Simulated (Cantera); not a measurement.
Adiabatic ignition

An adiabatic, constant-volume homogeneous reactor starts with 8.93 % C2H4, 19.1 % O2, 72.0 % N2, at 1375 K and 1.09 atm.

Cantera simulation using GRI-Mech 3.0 (53 species, 325 reactions); the numbers are that mechanism's predictions, not measurements. GRI-Mech 3.0 was tuned for natural gas; its chemistry of ethylene as a main component is partial and can be far from experiment. Above 3000 K some thermodynamic fits are extrapolated.

| t (s) | T (K) | P (bar) | x C2H4 | x O2 | x CO | x H2O | x H | x HCO |
|---|---|---|---|---|---|---|---|---|
| 7.00e-6 | 1375 | 1.10 | 0.0893 | 0.191 | 6.32e-9 | 2.36e-9 | 1.49e-9 | 1.09e-10 |
| 1.39e-5 | 1375 | 1.10 | 0.0893 | 0.191 | 7.30e-8 | 2.87e-8 | 1.34e-8 | 9.78e-10 |
| 2.75e-5 | 1375 | 1.10 | 0.0893 | 0.191 | 5.10e-6 | 2.04e-6 | 8.88e-7 | 6.52e-8 |
| 5.45e-5 | 2903 | 2.62 | 2.98e-12 | 0.0124 | 0.131 | 0.0971 | 0.0268 | 5.92e-7 |
| 0.000108 | 3050 | 2.73 | <1e-12 | 0.00703 | 0.120 | 0.0985 | 0.0233 | 5.38e-7 |
| 0.000214 | 3051 | 2.73 | <1e-12 | 0.00632 | 0.120 | 0.0988 | 0.0225 | 5.36e-7 |
| 0.000424 | 3046 | 2.72 | <1e-12 | 0.00600 | 0.121 | 0.0987 | 0.0223 | 5.35e-7 |
| 0.000840 | 3045 | 2.72 | <1e-12 | 0.00595 | 0.121 | 0.0987 | 0.0223 | 5.35e-7 |
| 0.00167 | 3045 | 2.72 | <1e-12 | 0.00595 | 0.121 | 0.0987 | 0.0223 | 5.35e-7 |
| 0.00330 | 3045 | 2.72 | <1e-12 | 0.00595 | 0.121 | 0.0987 | 0.0223 | 5.35e-7 |
| 0.00654 | 3045 | 2.72 | <1e-12 | 0.00595 | 0.121 | 0.0987 | 0.0223 | 5.35e-7 |
| 0.0130 | 3045 | 2.72 | <1e-12 | 0.00595 | 0.121 | 0.0987 | 0.0223 | 5.35e-7 |
| 0.0257 | 3045 | 2.72 | <1e-12 | 0.00595 | 0.121 | 0.0987 | 0.0223 | 5.35e-7 |
| 0.0509 | 3045 | 2.72 | <1e-12 | 0.00595 | 0.121 | 0.0987 | 0.0223 | 5.35e-7 |
| 0.101 | 3045 | 2.72 | <1e-12 | 0.00595 | 0.121 | 0.0987 | 0.0223 | 5.35e-7 |
| 0.200 | 3045 | 2.72 | <1e-12 | 0.00595 | 0.121 | 0.0987 | 0.0223 | 5.35e-7 |
x: mole fraction; the columns are a selection and need not sum to one.

```
Quantity                                                            Result
---------------------------------  ---------------------------------------
time of steepest temperature rise                                  53.0 µs
temperature at 0.200 s                                              3045 K
equilibrium temperature                                             3045 K
x(C2H4) at 0.200 s                   <1e-12 (gas-phase equilibrium <1e-12)
x(O2) at 0.200 s                   0.00595 (gas-phase equilibrium 0.00595)
x(CO) at 0.200 s                       0.121 (gas-phase equilibrium 0.121)
```
